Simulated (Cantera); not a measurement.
**Reactions in the system N-O-V**

Source: NASA polynomial tables (part measured, part estimated), evaluated in Cantera. Values are per mole of reaction as written; species without (g) are pure solids or liquids, kept so even where they would boil at 1 bar. VO: taken at fixed stoichiometry.

2 N(g) + VO2(g) = 2 NO(g) + V

```tsv
T (K)	ΔH° (kJ)	ΔS° (J/K)	ΔG° (kJ)	log10 K	condensed phases
300	-530.2	-121.5	-493.8	85.97	V(s)
2498	-491.5	-105.0	-229.3	4.79	V(l)
2598	-489.4	-104.2	-218.8	4.40	V(l)
2698	-487.3	-103.3	-208.4	4.04	V(l)
2798	-485.1	-102.6	-198.1	3.70	V(l)
2898	-483.0	-101.8	-187.9	3.39	V(l)
2998	-480.8	-101.1	-177.8	3.10	V(l)
```

5 VO2(g) = V + 2 V2O5

```tsv
T (K)	ΔH° (kJ)	ΔS° (J/K)	ΔG° (kJ)	log10 K	condensed phases
300	-1937.9	-1035.9	-1627.2	283.31	V(s), V2O5(s)
2498	-1512.5	-646.9	103.4	-2.16	V(l), V2O5(l)
2598	-1498.6	-641.4	167.8	-3.37	V(l), V2O5(l)
2698	-1484.8	-636.2	231.7	-4.49	V(l), V2O5(l)
2798	-1470.9	-631.1	295.0	-5.51	V(l), V2O5(l)
2898	-1457.1	-626.3	357.9	-6.45	V(l), V2O5(l)
2998	-1443.2	-621.6	420.3	-7.32	V(l), V2O5(l)
```

2 VO2(g) = 2 VO + O2(g)

```csv
T (K),ΔH° (kJ),ΔS° (J/K),ΔG° (kJ),log10 K,condensed phases
300,-398.2,-247.1,-324.1,56.43,VO(s)
2498,-178.5,-99.6,70.4,-1.47,VO(l)
2598,-173.6,-97.7,80.2,-1.61,VO(l)
2698,-168.7,-95.9,89.9,-1.74,VO(l)
2798,-163.8,-94.1,99.4,-1.86,VO(l)
2898,-158.9,-92.3,108.7,-1.96,VO(l)
2998,-153.9,-90.6,117.9,-2.05,VO(l)
```
